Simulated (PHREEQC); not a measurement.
PHREEQC input (ion-association model, wateq4f.dat):

```
SOLUTION 1
  temp 20
  units mol/kgw
  pH 7 charge
  C(4) 0.036
  Na 0.036
END
SELECTED_OUTPUT 1
  -reset false
  -pH true
  -pe true
  -ionic_strength true
  -water true
  -totals C Na S Zn C(-4) C(4) S(-2) S(6)
  -molalities H+ CO3-2 Na+ SO4-2 Zn+2 CO2 HCO3- NaCO3- NaHCO3 NaSO4-
    HSO4- H2S HS- S-2 O2 OH- ZnOH+ Zn(OH)2 Zn(OH)3- Zn(OH)4-2
    Zn(HS)2 Zn(HS)3- ZnSO4 Zn(SO4)2-2 ZnHCO3+ ZnCO3 Zn(CO3)2-2
  -equilibrium_phases Zincite(c) Zn(OH)2-e ZnCO3:H2O Zn4(OH)6SO4 Mirabilite Goslarite Nahcolite Natron
PRINT
  -reset false
USE solution 1
REACTION 1
  Na2SO4 1
  0 0.0208 0.0417 0.0625 0.0833 0.104 0.125 0.146 0.167 0.188 0.208 0.229 0.25 moles
EQUILIBRIUM_PHASES 1
  Zincite(c) 0 0.2
  Zn(OH)2-e 0 0
  ZnCO3:H2O 0 0
  Zn4(OH)6SO4 0 0
  Mirabilite 0 0
  Goslarite 0 0
  Nahcolite 0 0
  Natron 0 0
  O2(g) -0.68 10
END
```

Selected output (columns that matter, 13 of 13 rows; Na2SO4 added (mol) added in front):

```
Na2SO4 added (mol)	pH	mu	C	Na	S	Zn	m_H+	m_CO3-2	m_Na+	m_SO4-2	m_HCO3-	m_NaCO3-	Zincite(c)	ZnCO3:H2O
0	9.5377	0.040743	0.029702	0.036	0	0.0012376	3.3599e-10	0.0050456	0.034474	0	0.020661	0.0012465	0.19246	0.0062974
0.0208	9.4798	0.097164	0.029056	0.077599	0.0208	0.0012138	4.0024e-10	0.004929	0.072673	0.018362	0.019217	0.0020105	0.19184	0.0069432
0.0417	9.4436	0.15152	0.028627	0.1194	0.041699	0.0011628	4.4464e-10	0.0047894	0.11003	0.035547	0.018302	0.0025804	0.19146	0.0073726
0.0625	9.4168	0.20394	0.028296	0.161	0.062499	0.0011048	4.7987e-10	0.0046576	0.14644	0.051755	0.017622	0.0030437	0.19119	0.0077034
0.0833	9.3952	0.25504	0.028022	0.2026	0.083299	0.0010452	5.0981e-10	0.0045354	0.18222	0.067253	0.017075	0.0034406	0.19098	0.0079776
0.104	9.377	0.30478	0.027787	0.244	0.104	0.00098663	5.3607e-10	0.0044227	0.2173	0.08208	0.016616	0.0037889	0.1908	0.0082126
0.125	9.361	0.35423	0.027577	0.286	0.125	0.00092913	5.601e-10	0.0043161	0.2524	0.096595	0.016213	0.0041062	0.19065	0.0084228
0.146	9.3467	0.40278	0.027389	0.328	0.146	0.00087412	5.8215e-10	0.0042163	0.28706	0.11064	0.015856	0.0043949	0.19051	0.0086113
0.167	9.3339	0.45051	0.027218	0.37	0.167	0.00082187	6.0263e-10	0.0041223	0.32133	0.12425	0.015536	0.0046602	0.1904	0.0087822
0.188	9.3221	0.49749	0.027061	0.412	0.188	0.00077249	6.2184e-10	0.0040335	0.35523	0.13747	0.015244	0.0049059	0.19029	0.0089388
0.208	9.3118	0.54159	0.026923	0.452	0.208	0.00072811	6.3917e-10	0.0039531	0.38719	0.14973	0.014987	0.0051244	0.1902	0.0090766
0.229	9.3017	0.58726	0.026789	0.494	0.229	0.00068422	6.565e-10	0.0038726	0.42045	0.16227	0.014738	0.0053397	0.1901	0.0092111
0.25	9.2921	0.63232	0.026663	0.536	0.25	0.00064303	6.7309e-10	0.0037958	0.45341	0.17449	0.014504	0.0055422	0.19002	0.0093364
```

Complexes and solids missing from the database can't appear. The database's zinc carbonate complexes are estimates, stronger than later reviews accept.
